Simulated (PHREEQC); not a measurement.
PHREEQC input (ion-association model, wateq4f.dat):

```
SOLUTION_MASTER_SPECIES
  Tma  Tma+  0  Tma  74.145  # tetramethylammonium, taken as a free cation
SOLUTION_SPECIES
  Tma+ = Tma+
    -log_k 0
    -gamma 4.0 0
SOLUTION 1
  temp 25
  units mmol/kgw
  pH 7 charge
  Tma 40
  Si 1.1
  Na 2.2
END
```

Output (species under 1e-08 mol/kgw left out):

```
Initial solution 1.

-----------------------------Solution composition------------------------------

	Elements           Molality       Moles

	Na                2.200e-03   2.200e-03
	Si                1.100e-03   1.100e-03
	Tma               4.000e-02   4.000e-02

----------------------------Description of solution----------------------------

                                       pH  =  12.526      Charge balance
                                       pe  =   4.000
                        Activity of water  =   0.999
                 Ionic strength (mol/kgw)  =   4.250e-02
                       Mass of water (kg)  =   1.000e+00
                 Total alkalinity (eq/kg)  =   4.220e-02
                       Temperature (°C)  =  25.00
                  Electrical balance (eq)  =   7.633e-17
 Percent error, 100*(Cat-|An|)/(Cat+|An|)  =   0.00
                               Iterations  =  10
                                  Total H  = 1.110562e+02
                                  Total O  = 5.555141e+01

----------------------------Distribution of species----------------------------

                                               Log       Log       Log    mole V
   Species          Molality    Activity  Molality  Activity     Gamma  cm³/mol

   OH-             4.080e-02   3.354e-02    -1.389    -1.474    -0.085     (0)
   H2O             5.551e+01   9.986e-01     1.744    -0.001     0.000     18.07
Na            2.200e-03
   Na+             2.200e-03   1.832e-03    -2.658    -2.737    -0.080     (0)
Si            1.100e-03
   H3SiO4-         7.942e-04   6.564e-04    -3.100    -3.183    -0.083     (0)
   H2SiO4-2        3.045e-04   1.498e-04    -3.516    -3.824    -0.308     (0)
   H4SiO4          1.314e-06   1.327e-06    -5.881    -5.877     0.004     (0)
Tma           4.000e-02
   Tma+            4.000e-02   3.306e-02    -1.398    -1.481    -0.083     (0)

------------------------------Saturation indices-------------------------------

  Phase               SI** log IAP   log K(298 K,   1 atm)

  Chalcedony       -2.32     -5.88   -3.55  SiO2
  Cristobalite     -2.29     -5.88   -3.59  SiO2
  H2(g)           -33.05    -36.20   -3.15  H2
  H2O(g)           -1.51     -0.00    1.51  H2O
  O2(g)           -17.09    -19.98   -2.89  O2
  Quartz           -1.90     -5.88   -3.98  SiO2
  Silicagel        -2.86     -5.88   -3.02  SiO2
  SiO2(a)          -3.16     -5.88   -2.71  SiO2

**For a gas, SI = log10(fugacity). Fugacity = pressure * phi / 1 atm.
  For ideal gases, phi = 1.
```

Precipitation was switched off in this run. Complexes and solids missing from the database can't appear. (CH3)4N+ isn't in the database: it is added as a free cation with an ion size of 4 Å. Rows of some solids may be left out of the saturation table. The pe isn't typed and stays at its default of 4, so the indices of metals, sulfur and redox gases mean little.
